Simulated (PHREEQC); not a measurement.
PHREEQC input (ion-association model, wateq4f.dat):

```
SOLUTION_SPECIES
  PO4-3 + 3H+ = H3PO4  # constants of phreeqc.dat
    -log_k 21.721
    -delta_h -10.1 kJ
SOLUTION 1
  temp 89
  units mmol/kgw
  pH 7 charge
  P 1.9
  Na 9.1
  S(6) 3.6
  Cl 2.5
  K 2.5
END
```

Output:

```
Initial solution 1.

-----------------------------Solution composition------------------------------

	Elements           Molality       Moles

	Cl                2.500e-03   2.500e-03
	K                 2.500e-03   2.500e-03
	Na                9.100e-03   9.100e-03
	P                 1.900e-03   1.900e-03
	S(6)              3.600e-03   3.600e-03

----------------------------Description of solution----------------------------

                                       pH  =   5.031      Charge balance
                                       pe  =   4.000
                        Activity of water  =   1.000
                 Ionic strength (mol/kgw)  =   1.481e-02
                       Mass of water (kg)  =   1.000e+00
                 Total alkalinity (eq/kg)  =  -3.571e-12
                       Temperature (°C)  =  89.00
                  Electrical balance (eq)  =   9.587e-13
 Percent error, 100*(Cat-|An|)/(Cat+|An|)  =   0.00
                               Iterations  =   7
                                  Total H  = 1.110162e+02
                                  Total O  = 5.552822e+01

----------------------------Distribution of species----------------------------

                                               Log       Log       Log    mole V
   Species          Molality    Activity  Molality  Activity     Gamma  cm³/mol

   H+              1.050e-05   9.318e-06    -4.979    -5.031    -0.052      0.00
   OH-             4.414e-08   3.826e-08    -7.355    -7.417    -0.062     (0)
   H2O             5.551e+01   9.997e-01     1.744    -0.000     0.000     18.65
Cl            2.500e-03
   Cl-             2.500e-03   2.168e-03    -2.602    -2.664    -0.062     (0)
H(0)          7.251e-22
   H2              3.625e-22   3.638e-22   -21.441   -21.439     0.001     (0)
K             2.500e-03
   K+              2.417e-03   2.096e-03    -2.617    -2.679    -0.062     (0)
   KSO4-           8.295e-05   7.256e-05    -4.081    -4.139    -0.058     (0)
   KHPO4-          6.843e-08   5.987e-08    -7.165    -7.223    -0.058     (0)
Na            9.100e-03
   Na+             8.977e-03   7.821e-03    -2.047    -2.107    -0.060     (0)
   NaSO4-          1.229e-04   1.076e-04    -3.910    -3.968    -0.058     (0)
   NaHPO4-         2.553e-07   2.234e-07    -6.593    -6.651    -0.058     (0)
O(0)          6.337e-33
   O2              3.168e-33   3.179e-33   -32.499   -32.498     0.001     (0)
P             1.900e-03
   H2PO4-          1.870e-03   1.636e-03    -2.728    -2.786    -0.058     (0)
   HPO4-2          2.519e-05   1.465e-05    -4.599    -4.834    -0.235     (0)
   H3PO4           4.193e-06   4.207e-06    -5.377    -5.376     0.001     (0)
   NaHPO4-         2.553e-07   2.234e-07    -6.593    -6.651    -0.058     (0)
   KHPO4-          6.843e-08   5.987e-08    -7.165    -7.223    -0.058     (0)
   PO4-3           6.877e-12   2.031e-12   -11.163   -11.692    -0.530     (0)
S(6)          3.600e-03
   SO4-2           3.383e-03   1.965e-03    -2.471    -2.707    -0.236     (0)
   NaSO4-          1.229e-04   1.076e-04    -3.910    -3.968    -0.058     (0)
   KSO4-           8.295e-05   7.256e-05    -4.081    -4.139    -0.058     (0)
   HSO4-           1.087e-05   9.466e-06    -4.964    -5.024    -0.060     (0)

------------------------------Saturation indices-------------------------------

  Phase               SI** log IAP   log K(362 K,   1 atm)

  H2(g)           -18.06    -21.44   -3.38  H2
  H2O(g)           -0.15     -0.00    0.15  H2O
  Halite           -6.47     -4.77    1.70  NaCl
  Mirabilite       -8.27     -6.92    1.35  Na2SO4:10H2O
  O2(g)           -29.38    -32.50   -3.11  O2
  Thenardite       -6.67     -6.92   -0.25  Na2SO4

**For a gas, SI = log10(fugacity). Fugacity = pressure * phi / 1 atm.
  For ideal gases, phi = 1.
```

This is a speciation only: nothing precipitates in the calculation. H3PO4, which wateq4f.dat lacks, is added to it with the constant of phreeqc.dat. Constants without temperature data keep their 25 °C values here. Rows of some solids may be left out of the saturation table. The pe isn't typed and stays at its default of 4, so the indices of metals, sulfur and redox gases mean little. Solids whose constants lack an enthalpy keep their 25 °C log K in the table.
